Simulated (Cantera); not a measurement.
Input: 1 mol SiC, a varied amount of Si, 1.6 mol H₂, at 0.0100 bar.

Cantera equilibrium calculation (NASA polynomials, part measured and part estimated; ideal gas, pure solids and liquids). Candidate condensed phases: C, C₆H₆, C₇H₈, C₈H₁₈, Si, SiC; 87 gas species. Mutual solubility and eutectic melting of coexisting phases are not modelled. The numbers say what is thermodynamically allowed, not how fast it happens.

Stable condensed phases, one row left out:

```
T in K \ n(Si) in mol
         0.031 0.039 0.048 0.059 0.072 0.089  0.11  0.14  0.17  0.21  0.25  0.31  0.39
   2423      A     A     A     A     B     B     B     B     B     B     B     B     B
   2348      B     B     B     B     B     B     B     B     B     B     B     B     C
   2273      B     B     B     B     B     B     B     B     C     C     C     C     C
   2123      B     C     C     C     C     C     C     C     C     C     C     C     C
   2048      C     C     C     C     C     C     C     C     C     C     C     C     C
   1973      C     C     C     C     C     C     C     C     C     C     C     C     C
   1898      C     C     C     C     C     C     C     C     C     C     C     C     C
   1823      C     C     C     C     C     C     C     C     C     C     C     C     C
   1748      C     C     C     C     C     C     C     C     C     C     C     C     C
   1673      C     C     C     C     C     C     C     C     C     C     C     C     C
   1598      C     C     C     C     C     C     C     C     C     C     C     C     C
   1523      C     C     C     C     C     C     C     C     C     C     C     C     C
```

A: C + SiC; B: SiC; C: Si + SiC.

Problem. Give the row for 2198 K.

Solution. 0.031: SiC; 0.039: SiC; 0.048: SiC; 0.059: SiC; 0.072: Si + SiC; 0.089: Si + SiC; 0.11: Si + SiC; 0.14: Si + SiC; 0.17: Si + SiC; 0.21: Si + SiC; 0.25: Si + SiC; 0.31: Si + SiC; 0.39: Si + SiC.
